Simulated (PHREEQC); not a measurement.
PHREEQC input (Pitzer model, pitzer.dat):

```
SOLUTION 1
  temp 20
  units mol/kgw
  pH 7 charge
  Cl 6.4
  Ca 1.7
  Li 3
END
```

Output (species under 1e-10 mol/kgw left out):

```
Initial solution 1.

-----------------------------Solution composition------------------------------

	Elements           Molality       Moles

	Ca                1.700e+00   1.700e+00
	Cl                6.400e+00   6.400e+00
	Li                3.000e+00   3.000e+00

----------------------------Description of solution----------------------------

                                       pH  =   5.614      Charge balance
                                       pe  =   4.000
    Specific Conductance (µS/cm,  20°C)  = 158225
                        Density (g/cm³)  =   1.18685
                               Volume (L)  =   1.10870
                        Activity of water  =   0.690
                 Ionic strength (mol/kgw)  =   8.100e+00
                       Mass of water (kg)  =   1.000e+00
                 Total alkalinity (eq/kg)  =  -4.831e-16
                       Temperature (°C)  =  20.00
                  Electrical balance (eq)  =   1.353e-13
 Percent error, 100*(Cat-|An|)/(Cat+|An|)  =   0.00
                               Iterations  =  11
                         Gamma iterations  =   6
                      Osmotic coefficient  =   1.85396
                         Density of water  =   0.99820
                                  Total H  = 1.110124e+02
                                  Total O  = 5.550622e+01

----------------------------Distribution of species----------------------------

                                                    MacInnes  MacInnes
                                MacInnes       Log       Log       Log    mole V
   Species          Molality    Activity  Molality  Activity     Gamma  cm³/mol

   H+              1.504e-07   2.432e-06    -6.823    -5.614     1.209      0.00
   OH-             1.504e-07   1.943e-09    -6.823    -8.712    -1.889      7.03
   H2O             5.551e+01   6.902e-01     1.744    -0.161     0.000     18.05
Ca            1.700e+00
   Ca+2            1.700e+00   2.766e+01     0.230     1.442     1.211    -13.87
Cl            6.400e+00
   Cl-             6.400e+00   4.210e+00     0.806     0.624    -0.182     20.27
Li            3.000e+00
   Li+             3.000e+00   3.340e+01     0.477     1.524     1.047      0.25

------------------------------Saturation indices-------------------------------

  Phase               SI** log IAP   log K(293 K,   1 atm)

  H2O(g)           -1.79     -0.16    1.63  H2O
  Portlandite     -10.79    -15.98   -5.19  Ca(OH)2

**For a gas, SI = log10(fugacity). Fugacity = pressure * phi / 1 atm.
  For ideal gases, phi = 1.
```

No solid was allowed to form. Rows of some solids may be left out of the saturation table. The pe isn't typed and stays at its default of 4, so the indices of metals, sulfur and redox gases mean little.
